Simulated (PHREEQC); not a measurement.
Part of a PHREEQC output (ion-association model, phreeqc.dat) (species under 1e-09 mol/kgw left out):

```
Initial solution 1.

-----------------------------Solution composition------------------------------

	Elements           Molality       Moles

	Cl                2.001e-01   2.001e-01
	N(-3)             2.030e-01   2.030e-01
	Na                6.400e-05   6.400e-05

----------------------------Description of solution----------------------------

                                       pH  =   7.608      Charge balance
                                       pe  =   4.000
    Specific Conductance (µS/cm,  25°C)  = 23759
                        Density (g/cm³)  =   1.00077
                               Volume (L)  =   1.00998
                        Activity of water  =   0.993
                 Ionic strength (mol/kgw)  =   2.001e-01
                       Mass of water (kg)  =   1.000e+00
                 Total alkalinity (eq/kg)  =   3.000e-03
                       Temperature (°C)  =  25.00
                           Pressure (atm)  = 10.00
                  Electrical balance (eq)  =  -7.404e-15
 Percent error, 100*(Cat-|An|)/(Cat+|An|)  =  -0.00
                               Iterations  =   5
                                  Total H  = 1.118214e+02
                                  Total O  = 5.550622e+01

----------------------------Distribution of species----------------------------

                                               Log       Log       Log    mole V
   Species          Molality    Activity  Molality  Activity     Gamma  cm³/mol

   OH-             5.811e-07   4.109e-07    -6.236    -6.386    -0.151     -3.47
   H+              3.092e-08   2.466e-08    -7.510    -7.608    -0.098      0.00
   H2O             5.551e+01   9.931e-01     1.744    -0.003     0.000     18.06
Cl            2.001e-01
   Cl-             2.001e-01   1.432e-01    -0.699    -0.844    -0.145     18.46
N(-3)         2.030e-01
   NH4+            2.000e-01   1.362e-01    -0.699    -0.866    -0.167     18.27
   NH3             2.999e-03   3.141e-03    -2.523    -2.503     0.020     24.43
Na            6.400e-05
   Na+             6.400e-05   4.787e-05    -4.194    -4.320    -0.126     -0.90

------------------------------Saturation indices-------------------------------

  Phase               SI** log IAP   log K(298 K,  10 atm)

  H2(g)           -23.26    -26.37   -3.11  H2
  H2O(g)           -1.50     -0.00    1.50  H2O
  Halite           -6.74     -5.16    1.57  NaCl
  NH3(g)           -4.30     -2.50    1.79  NH3
  O2(g)           -36.76    -39.65   -2.90  O2

**For a gas, SI = log10(fugacity). Fugacity = pressure * phi / 1 atm.
  For ideal gases, phi = 1.
```

**Question.** What share of the N does its main species hold, and what mean charge does dissolved N carry?

**Answer.** NH4+ holds 99 % of the N; over all its species the charge per N is 0.99.

Precipitation was switched off in this run. Rows of some solids may be left out of the saturation table. The pe isn't typed and stays at its default of 4, so the indices of metals, sulfur and redox gases mean little.
